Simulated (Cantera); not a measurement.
Cantera with NASA thermochemical tables; ideal gases at 1 bar, condensed phases pure. Values are per mole of reaction as written; species without (g) are pure solids or liquids, kept so even where they would boil at 1 bar.

TiCl₂ + TiCl₄ ⇌ 2 TiCl₃, with ΔH° = -123.9 kJ and ΔS° = -60.4 J/K at 300 K.

Q: How far is the shortcut ΔG° ≈ ΔH°(300 K) − T·ΔS°(300 K) from the full temperature-dependent value at 423, 433, 443, 453, 463, 473, 483, 493, 503, 513 K?

A: 
| T (K) | shortcut (kJ) | full (kJ) | difference (kJ) | difference in log10 K |
|---|---|---|---|---|
| 423 | -98.3 | -97.9 | -0.5 | 0.06 |
| 433 | -97.7 | -97.2 | -0.5 | 0.07 |
| 443 | -97.1 | -96.5 | -0.6 | 0.07 |
| 453 | -96.5 | -95.8 | -0.7 | 0.08 |
| 463 | -95.9 | -95.1 | -0.8 | 0.09 |
| 473 | -95.3 | -94.4 | -0.9 | 0.10 |
| 483 | -94.7 | -93.7 | -1.0 | 0.11 |
| 493 | -94.1 | -93.0 | -1.1 | 0.12 |
| 503 | -93.5 | -92.3 | -1.2 | 0.13 |
| 513 | -92.9 | -91.6 | -1.3 | 0.14 |
The shortcut ignores the heat-capacity change of the reaction.
